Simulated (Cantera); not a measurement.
Standard-state values (1 bar) from the NASA 1993 polynomials, evaluated with Cantera. Values are per mole of reaction as written; species without (g) are pure solids or liquids, kept so even where they would boil at 1 bar.

BaO + NO(g) ⇌ Ba + NO2(g)

```json
[
 {"T (K)": "300", "ΔH° (kJ)": "491.0", "ΔS° (J/K)": "19.6", "ΔG° (kJ)": "485.1", "log10 K": "-84.47", "condensed phases": "BaO(s), Ba(s)"},
 {"T (K)": "1400", "ΔH° (kJ)": "496.2", "ΔS° (J/K)": "21.0", "ΔG° (kJ)": "466.9", "log10 K": "-17.42", "condensed phases": "BaO(s), Ba(l)"},
 {"T (K)": "1450", "ΔH° (kJ)": "(withheld)", "ΔS° (J/K)": "(withheld)", "ΔG° (kJ)": "(withheld)", "log10 K": "(withheld)", "condensed phases": "BaO(s), Ba(l)"},
 {"T (K)": "1500", "ΔH° (kJ)": "496.2", "ΔS° (J/K)": "21.0", "ΔG° (kJ)": "464.8", "log10 K": "-16.19", "condensed phases": "BaO(s), Ba(l)"},
 {"T (K)": "1550", "ΔH° (kJ)": "496.2", "ΔS° (J/K)": "20.9", "ΔG° (kJ)": "463.8", "log10 K": "-15.63", "condensed phases": "BaO(s), Ba(l)"},
 {"T (K)": "1600", "ΔH° (kJ)": "(withheld)", "ΔS° (J/K)": "(withheld)", "ΔG° (kJ)": "(withheld)", "log10 K": "(withheld)", "condensed phases": "BaO(s), Ba(l)"},
 {"T (K)": "1650", "ΔH° (kJ)": "496.1", "ΔS° (J/K)": "20.9", "ΔG° (kJ)": "461.7", "log10 K": "-14.61", "condensed phases": "BaO(s), Ba(l)"},
 {"T (K)": "1700", "ΔH° (kJ)": "(withheld)", "ΔS° (J/K)": "(withheld)", "ΔG° (kJ)": "(withheld)", "log10 K": "(withheld)", "condensed phases": "BaO(s), Ba(l)"},
 {"T (K)": "1750", "ΔH° (kJ)": "496.0", "ΔS° (J/K)": "20.8", "ΔG° (kJ)": "459.6", "log10 K": "-13.72", "condensed phases": "BaO(s), Ba(l)"},
 {"T (K)": "1800", "ΔH° (kJ)": "(withheld)", "ΔS° (J/K)": "(withheld)", "ΔG° (kJ)": "(withheld)", "log10 K": "(withheld)", "condensed phases": "BaO(s), Ba(l)"}
]
```

Task: Complete the blanks.

Result: 
- 1450, ΔH° (kJ): 496.2
- 1450, ΔS° (J/K): 21.0
- 1450, ΔG° (kJ): 465.8
- 1450, log10 K: -16.78
- 1600, ΔH° (kJ): 496.2
- 1600, ΔS° (J/K): 20.9
- 1600, ΔG° (kJ): 462.7
- 1600, log10 K: -15.11
- 1700, ΔH° (kJ): 496.1
- 1700, ΔS° (J/K): 20.8
- 1700, ΔG° (kJ): 460.6
- 1700, log10 K: -14.15
- 1800, ΔH° (kJ): 495.9
- 1800, ΔS° (J/K): 20.8
- 1800, ΔG° (kJ): 458.5
- 1800, log10 K: -13.31
